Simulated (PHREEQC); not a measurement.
## Metal-bearing waste water: speciation

Consider water at 25 °C with 0.0028 mol Pb(NO3)2, 0.00041 mol CaCl2, 0.086 mol NaH2PO4 and 0.00025 mol NaCl per kg of water. Closed to the air; pH follows from the charge balance.

The numbers come from PHREEQC with the ion-association model, wateq4f.dat.

Each row changes one thing in this solution. This is a speciation only: nothing precipitates in the calculation.

```json
[
 {"case": "as made", "pH": "4.48", "ionic strength (mol/kgw)": "0.0956", "Cl- (mol/kgw)": "0.00103", "HPO4-2 (mol/kgw)": "0.000332", "H3PO4 (mol/kgw)": "0.000320", "Ca+2 (mol/kgw)": "0.000217", "SI of Halite (NaCl)": "-5.85", "SI of Hydroxyapatite (Ca5(PO4)3OH)": "-10.68"},
 {"case": "Pb(NO3)2 replaced by Zn(NO3)2 at the same molality", "pH": "4.48", "ionic strength (mol/kgw)": "0.0958", "Cl- (mol/kgw)": "0.00107", "HPO4-2 (mol/kgw)": "0.000333", "H3PO4 (mol/kgw)": "0.000320", "Ca+2 (mol/kgw)": "0.000217", "SI of Halite (NaCl)": "-5.84", "SI of Hydroxyapatite (Ca5(PO4)3OH)": "-10.67"},
 {"case": "NaCl left out", "pH": "4.48", "ionic strength (mol/kgw)": "0.0954", "Cl- (mol/kgw)": "0.000789", "HPO4-2 (mol/kgw)": "0.000332", "H3PO4 (mol/kgw)": "0.000320", "Ca+2 (mol/kgw)": "0.000217", "SI of Halite (NaCl)": "-5.97", "SI of Hydroxyapatite (Ca5(PO4)3OH)": "-10.67"},
 {"case": "NaH2PO4 from 0.086 to 0.0086 mol/kgw", "pH": "?", "ionic strength (mol/kgw)": "0.0181", "Cl- (mol/kgw)": "0.00101", "HPO4-2 (mol/kgw)": "3.91e-5", "H3PO4 (mol/kgw)": "2.18e-5", "Ca+2 (mol/kgw)": "0.000360", "SI of Halite (NaCl)": "-6.75", "SI of Hydroxyapatite (Ca5(PO4)3OH)": "-10.00"},
 {"case": "Pb(NO3)2 from 0.0028 to 0.028 mol/kgw", "pH": "4.44", "ionic strength (mol/kgw)": "0.161", "Cl- (mol/kgw)": "0.000834", "HPO4-2 (mol/kgw)": "0.000343", "H3PO4 (mol/kgw)": "0.000334", "Ca+2 (mol/kgw)": "0.000232", "SI of Halite (NaCl)": "-5.98", "SI of Hydroxyapatite (Ca5(PO4)3OH)": "?"}
]
```

Problem. What belongs in the gaps?

Solution. 
- NaH2PO4 from 0.086 to 0.0086 mol/kgw, pH: 4.70
- Pb(NO3)2 from 0.0028 to 0.028 mol/kgw, SI of Hydroxyapatite (Ca5(PO4)3OH): -11.20

Some of these states are supersaturated (in Clpyromorphite, Hxypyromorphite, for instance). H3PO4, which wateq4f.dat lacks, is added to it with the constant of phreeqc.dat. The database has no phosphate complexes of Pb.
